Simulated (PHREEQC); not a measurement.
PHREEQC input (ion-association model, wateq4f.dat):

```
SOLUTION 1
  temp 25
  units mmol/kgw
  pH 7 charge
  F 32.22
  N(-3) 31
  Na 0.61
  Cl 16
  Cs 16
END
```

Output:

```
Initial solution 1.

-----------------------------Solution composition------------------------------

	Elements           Molality       Moles

	Cl                1.600e-02   1.600e-02
	Cs                1.600e-02   1.600e-02
	F                 3.222e-02   3.222e-02
	N(-3)             3.100e-02   3.100e-02
	Na                6.100e-04   6.100e-04

----------------------------Description of solution----------------------------

                                       pH  =   4.858      Charge balance
                                       pe  =   4.000
                        Activity of water  =   0.998
                 Ionic strength (mol/kgw)  =   4.762e-02
                       Mass of water (kg)  =   1.000e+00
                 Total alkalinity (eq/kg)  =  -6.100e-04
                       Temperature (°C)  =  25.00
                  Electrical balance (eq)  =  -1.832e-18
 Percent error, 100*(Cat-|An|)/(Cat+|An|)  =  -0.00
                               Iterations  =   6
                                  Total H  = 1.111370e+02
                                  Total O  = 5.550622e+01

----------------------------Distribution of species----------------------------

                                               Log       Log       Log    mole V
   Species          Molality    Activity  Molality  Activity     Gamma  cm³/mol

   H+              1.620e-05   1.386e-05    -4.790    -4.858    -0.068      0.00
   OH-             8.849e-10   7.209e-10    -9.053    -9.142    -0.089     (0)
   H2O             5.551e+01   9.984e-01     1.744    -0.001     0.000     18.07
Cl            1.600e-02
   Cl-             1.600e-02   1.306e-02    -1.796    -1.884    -0.088     (0)
Cs            1.600e-02
   Cs+             1.600e-02   1.318e-02    -1.796    -1.880    -0.084     (0)
F             3.222e-02
   F-              3.155e-02   2.571e-02    -1.501    -1.590    -0.089     (0)
   HF              5.287e-04   5.345e-04    -3.277    -3.272     0.005     (0)
   HF2-            6.471e-05   5.272e-05    -4.189    -4.278    -0.089     (0)
   NaF             7.286e-06   7.366e-06    -5.138    -5.133     0.005     (0)
   H2F2            7.364e-07   7.445e-07    -6.133    -6.128     0.005     (0)
H(0)          2.691e-21
   H2              1.346e-21   1.361e-21   -20.871   -20.866     0.005     (0)
N(-3)         3.100e-02
   NH4+            3.100e-02   2.554e-02    -1.509    -1.593    -0.084     (0)
   NH3             1.050e-06   1.050e-06    -5.979    -5.979     0.000     (0)
Na            6.100e-04
   Na+             6.027e-04   4.980e-04    -3.220    -3.303    -0.083     (0)
   NaF             7.286e-06   7.366e-06    -5.138    -5.133     0.005     (0)
O(0)          0.000e+00
   O2              0.000e+00   0.000e+00   -50.654   -50.649     0.005     (0)

------------------------------Saturation indices-------------------------------

  Phase               SI** log IAP   log K(298 K,   1 atm)

  H2(g)           -17.72    -20.87   -3.15  H2
  H2O(g)           -1.51     -0.00    1.51  H2O
  Halite           -6.77     -5.19    1.58  NaCl
  NH3(g)           -7.75     -5.98    1.77  NH3
  O2(g)           -47.76    -50.65   -2.89  O2

**For a gas, SI = log10(fugacity). Fugacity = pressure * phi / 1 atm.
  For ideal gases, phi = 1.
```

No solid was allowed to form. Rows of some solids may be left out of the saturation table. The pe isn't typed and stays at its default of 4, so the indices of metals, sulfur and redox gases mean little.
